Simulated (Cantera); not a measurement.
# Dilute partial oxidation

A perfectly stirred reactor is fed with 6.84 % C₂H₄, 3.15 % O₂, 90.0 % N₂, equivalence ratio 6.5, at 1.00 bar; it is held at 1423 K, and followed from long to short residence time.

Model: GRI-Mech 3.0 (53 species, 325 reactions), integrated in Cantera. GRI-Mech 3.0 was tuned for natural gas; its chemistry of ethylene as a main component is partial and can be far from experiment. GRI-Mech 3.0 stops at C3 and has no aromatics, soot or wall deposition, so with more carbon than oxygen in the feed, carbon stays in small species such as C2H2 where larger ones or solid carbon would form. The temperature is held fixed by assumption; the heat of reaction is taken as removed at once.

```
τ (s)    x C₂H₄      x O₂    x C₂H₆    x CH₂O    x HO₂
------  -------  --------  --------  --------  -------
0.33    0.00271  0.000655   3.10e-5   6.28e-6  1.40e-7
0.18    0.00323  0.000868   4.13e-5   9.08e-6  2.21e-7
0.095   0.00400   0.00115   5.58e-5   1.35e-5  3.55e-7
0.051   0.00504   0.00150   7.46e-5   2.01e-5  5.63e-7
0.028   0.00642   0.00191   9.85e-5   2.97e-5  8.85e-7
0.015   0.00839   0.00242  0.000131   4.52e-5  1.43e-6
0.0081   0.0110   0.00303  0.000172   6.89e-5  2.33e-6
0.0044   0.0143   0.00374  0.000221  0.000105  3.82e-6
0.0024   0.0182   0.00459  0.000278  0.000158  6.32e-6
```
x: mole fraction; the columns are a selection and need not sum to one.
